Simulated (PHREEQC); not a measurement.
0.2 mol of Pyrite (FeS2) reacts with 1 kg of water holding 0.004 mol KCl and 0.017 mol H2SO4 at 25 °C by the database's rate law, with log area 1.9 (m² per mol), exponents 0.67, 0.5 (O2) and -0.11 (H+). Oxygen is held at 0.21 atm. The system is closed to CO2. Only these solids could form: Hematite, Sylvite, Jarosite-K.

The series has 16 steps of time (s), from 700 to 700000.

Model: ion-association model, phreeqc.dat, run in PHREEQC.

Question: Which solids form, in which order, and at which step of the series does each first stand?

Answer: Hematite from time = 2790 s (pH 1.67).

Species that the database lacks are ignored.
